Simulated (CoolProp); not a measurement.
n-dodecane at 457.79 K and 0.0324 MPa is throttled through a valve to 0.0161 MPa with no heat exchange. Each further row changes one setting.

Model: reference Helmholtz-energy equation of state, Lemmon 2004, in CoolProp. It is a short technical equation, of lower accuracy than the large ones.

```json
[
 {"case": "as stated", "temperature change (K)": "…", "final density (kg/m³)": "…"},
 {"case": "outlet pressure 0.00483 MPa", "temperature change (K)": "…", "final density (kg/m³)": "…"},
 {"case": "outlet pressure 0.0209 MPa", "temperature change (K)": "…", "final density (kg/m³)": "…"}
]
```

Task: What belongs in the gaps?

Result: 
- as stated, temperature change (K): -0.5
- as stated, final density (kg/m³): 0.732
- outlet pressure 0.00483 MPa, temperature change (K): -0.9
- outlet pressure 0.00483 MPa, final density (kg/m³): 0.217
- outlet pressure 0.0209 MPa, temperature change (K): -0.4
- outlet pressure 0.0209 MPa, final density (kg/m³): 0.954
